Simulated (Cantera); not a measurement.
Source: NASA polynomial tables (part measured, part estimated), evaluated in Cantera. Values are per mole of reaction as written; species without (g) are pure solids or liquids, kept so even where they would boil at 1 bar.

Cl₂(g) + Mg → MgCl₂

| T (K) | ΔH° (kJ) | ΔS° (J/K) | ΔG° (kJ) | log10 K |
|---|---|---|---|---|
| 350 | -640.9 | -163.9 | -583.6 | 87.09 |
| 400 | -640.3 | -162.0 | -575.4 | 75.14 |
| 450 | -639.5 | -160.3 | -567.4 | 65.86 |
| 500 | -638.8 | -158.8 | -559.4 | 58.44 |
| 550 | ? | ? | ? | ? |
| 600 | -637.3 | -156.1 | -543.7 | 47.33 |
| 650 | -636.5 | -154.8 | -535.9 | 43.06 |
| 700 | -635.8 | -153.7 | -528.2 | 39.41 |
| 750 | -635.0 | -152.7 | -520.5 | 36.25 |
| 800 | ? | ? | ? | ? |
| 850 | -633.5 | -150.8 | -505.4 | 31.05 |

Q: Some entries are withheld; supply them.

A: 
- 550, ΔH° (kJ): -638.1
- 550, ΔS° (J/K): -157.4
- 550, ΔG° (kJ): -551.5
- 550, log10 K: 52.38
- 800, ΔH° (kJ): -634.3
- 800, ΔS° (J/K): -151.7
- 800, ΔG° (kJ): -512.9
- 800, log10 K: 33.49
